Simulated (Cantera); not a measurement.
Cantera with NASA thermochemical tables; ideal gases at 1 bar, condensed phases pure. Values are per mole of reaction as written; species without (g) are pure solids or liquids, kept so even where they would boil at 1 bar. TiC: taken at fixed stoichiometry.

Task: Between 448 and 948 K, where is each reaction favourable under standard conditions?
- 4 Cl2(g) + TiC ⇌ TiCl4(g) + CCl4(g)
- TiCl2 ⇌ 2 Cl(g) + Ti
- TiC + 3 Cl(g) ⇌ C + TiCl3

Result: 
- 4 Cl2(g) + TiC ⇌ TiCl4(g) + CCl4(g): ΔG° is -562 kJ at 448 K and -441 kJ at 948 K; it stays negative (K > 1). ΔH° is -668 kJ and ΔS° -240 J/K at 948 K.
- TiCl2 ⇌ 2 Cl(g) + Ti: ΔG° is 635 kJ at 448 K and 500 kJ at 948 K; it stays positive (K < 1). ΔH° is 755 kJ and ΔS° 269 J/K at 948 K.
- TiC + 3 Cl(g) ⇌ C + TiCl3: ΔG° is -734 kJ at 448 K and -548 kJ at 948 K; it stays negative (K > 1). ΔH° is -899 kJ and ΔS° -369 J/K at 948 K.
